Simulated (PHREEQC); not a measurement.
Part of a PHREEQC output (Pitzer model, pitzer.dat) (species under 1e-09 mol/kgw left out):

```
Initial solution 1.

-----------------------------Solution composition------------------------------

	Elements           Molality       Moles

	C(4)              6.100e-03   6.100e-03
	Na                4.120e-02   4.120e-02
	Si                4.800e-04   4.800e-04

----------------------------Description of solution----------------------------

                                       pH  =  12.534      Charge balance
                                       pe  =   4.000
    Specific Conductance (µS/cm,  20°C)  = 6559
                        Density (g/cm³)  =   1.00023
                               Volume (L)  =   1.00161
                        Activity of water  =   0.999
                 Ionic strength (mol/kgw)  =   4.740e-02
                       Mass of water (kg)  =   1.000e+00
                 Total alkalinity (eq/kg)  =   4.120e-02
                       Total CO2 (mol/kg)  =   6.100e-03
                       Temperature (°C)  =  20.00
                  Electrical balance (eq)  =   7.152e-12
 Percent error, 100*(Cat-|An|)/(Cat+|An|)  =   0.00
                               Iterations  =  14
                         Gamma iterations  =   3
                      Osmotic coefficient  =   0.92920
                         Density of water  =   0.99820
                                  Total H  = 1.110422e+02
                                  Total O  = 5.555486e+01

----------------------------Distribution of species----------------------------

                                                    MacInnes  MacInnes
                                MacInnes       Log       Log       Log    mole V
   Species          Molality    Activity  Molality  Activity     Gamma  cm³/mol

   OH-             2.842e-02   2.339e-02    -1.546    -1.631    -0.085     -4.11
   H2O             5.551e+01   9.987e-01     1.744    -0.001     0.000     18.05
C(4)          6.100e-03
   CO3-2           6.079e-03   2.738e-03    -2.216    -2.563    -0.346     -3.63
   HCO3-           2.089e-05   1.947e-05    -4.680    -4.711    -0.031     24.59
Na            4.120e-02
   Na+             4.120e-02   3.389e-02    -1.385    -1.470    -0.085     -1.50
Si            4.800e-04
   H3SiO4-         3.615e-04   2.905e-04    -3.442    -3.537    -0.095     28.00
   H2SiO4-2        1.178e-04   4.833e-05    -3.929    -4.316    -0.387     (0)
   H4SiO4          6.859e-07   6.892e-07    -6.164    -6.162     0.002     52.53

------------------------------Saturation indices-------------------------------

  Phase               SI** log IAP   log K(293 K,   1 atm)

  Chalcedony       -2.55     -6.16   -3.61  SiO2
  CO2(g)           -9.47    -10.87   -1.41  CO2
  H2O(g)           -1.63     -0.00    1.63  H2O
  Nahcolite        -5.82    -16.57  -10.74  NaHCO3
  Natron           -4.68     -5.51   -0.82  Na2CO3:10H2O
  Quartz           -2.11     -6.16   -4.05  SiO2
  SiO2(a)          -3.45     -6.16   -2.71  SiO2
  Trona           -10.69    -22.07  -11.38  Na3H(CO3)2:2H2O

**For a gas, SI = log10(fugacity). Fugacity = pressure * phi / 1 atm.
  For ideal gases, phi = 1.
```

Q: What share of the Si does its main species hold, and what mean charge does dissolved Si carry?

A: H3SiO4- holds 75 % of the Si; over all its species the charge per Si is -1.24.

This is a speciation only: nothing precipitates in the calculation. Complexes and solids missing from the database can't appear. Rows of some solids may be left out of the saturation table. The pe isn't typed and stays at its default of 4, so the indices of metals, sulfur and redox gases mean little.
